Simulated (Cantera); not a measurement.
Charge: 1 mol CCl₄, 0.25 mol CH₄, held at 0.210 bar.

Cantera equilibrium calculation (NASA polynomials, part measured and part estimated; ideal gas, pure solids and liquids). Candidate condensed phases: C, C₆H₆, C₇H₈, C₈H₁₈; 91 gas species. The numbers say what is thermodynamically allowed, not how fast it happens. All values below are at 1823 K.

Base state: Cl 0.404, HCl 0.319, Cl₂ 0.277, C₂Cl₂ 5.26e-5 (mole fractions); condensed: C(graphite).

Problem. What changes in the equilibrium state with this change: CCl₄ replaced by c-C₄F₈?

Solution. 
| species | before | after |
|---|---|---|
| CF₄ | 0 | 0.632 |
| HF | 0 | 0.363 |
| CF₂ | 0 | 0.00386 |
| Cl | 0.404 | 0 |
| HCl | 0.319 | 0 |
| Cl₂ | 0.277 | 0 |
| CF₃ | 0 | 0.000817 |
| F | 0 | 0.000510 |
| C(graphite), mol | 1.25 | 2.49 |
The feed counts by its element totals alone. Gases not in the tables: C₂F₆ and larger saturated fluorocarbons.
